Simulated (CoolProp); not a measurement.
A single-stage vapour-compression cycle with the fluid: evaporating at 228.15 K (dew point), condensing at 257.15 K (bubble point), superheat 8 K, subcooling 8 K, compressor efficiency 0.9, no pressure losses. The same conditions are run with several fluids, on thermodynamics alone (safety and materials aside).

Values from CoolProp's reference Helmholtz-energy equation of state of each fluid (R407C: Lemmon 2003; dimethyl ether: Wu 2011; nitrous oxide: Lemmon 2006; R134a: Tillner-Roth 1994; CHF3 (R23): Penoncello 2003; fluoroethane (R161): Wu 2012). Blends and air are pseudo-pure fits.

| fluid | cooling COP | pressure ratio | discharge temperature (K) | refrigerating effect (kJ/kg) | volumetric capacity (kJ/m³) |
|---|---|---|---|---|---|
| R407C | 5.18 | 4.93 | 296.9 | 224 | 667 |
| dimethyl ether | 6.62 | 3.81 | 289.4 | 451 | 413 |
| nitrous oxide | 6.11 | 2.58 | 300.3 | 287 | 5580 |
| R134a | 6.66 | 4.02 | 280.0 | 208 | 432 |
| CHF3 (R23) | 6.16 | 2.70 | 289.1 | 182 | 4280 |
| fluoroethane (R161) | 6.56 | 3.50 | 293.1 | 400 | 712 |
